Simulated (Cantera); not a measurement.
An isothermal, constant-pressure homogeneous reactor starts with C₂H₆ : O₂ : N₂ = 0.015 : 0.02 : 1 (molar parts), equivalence ratio 2.6, at 1475 K and 500000 Pa.

Cantera simulation using GRI-Mech 3.0 (53 species, 325 reactions); the numbers are that mechanism's predictions, not measurements. The temperature is held fixed by assumption; the heat of reaction is taken as removed at once.

x: mole fraction; the columns are a selection and need not sum to one.

```tsv
t (s)	x C₂H₆	x O₂	x NO	x O	x H₂O
1.00e-6	0.0145	0.0193	<1e-12	6.18e-9	4.69e-8
6.77e-6	0.0143	0.0193	<1e-12	2.02e-7	1.07e-5
4.59e-5	[?]	0.0180	9.44e-10	[?]	[?]
0.000311	0.000130	0.00477	5.95e-8	1.25e-6	0.0124
0.00210	2.75e-5	0.00110	4.26e-8	5.78e-8	0.0156
0.0143	4.54e-6	0.000193	2.63e-8	2.47e-9	0.0163
0.0965	[?]	[?]	[?]	4.48e-11	0.0161
0.654	6.56e-7	3.13e-12	2.48e-9	<1e-12	0.0148
4.43	3.69e-7	<1e-12	2.30e-10	<1e-12	0.0134
30.0	1.94e-7	<1e-12	1.70e-10	<1e-12	0.0112
```

### Question
Fill in the missing entries.

### Answer

- 4.59e-5, x C₂H₆: 0.00900
- 4.59e-5, x O: 2.17e-6
- 4.59e-5, x H₂O: 0.00141
- 0.0965, x C₂H₆: 9.21e-7
- 0.0965, x O₂: 9.05e-6
- 0.0965, x NO: 1.64e-8
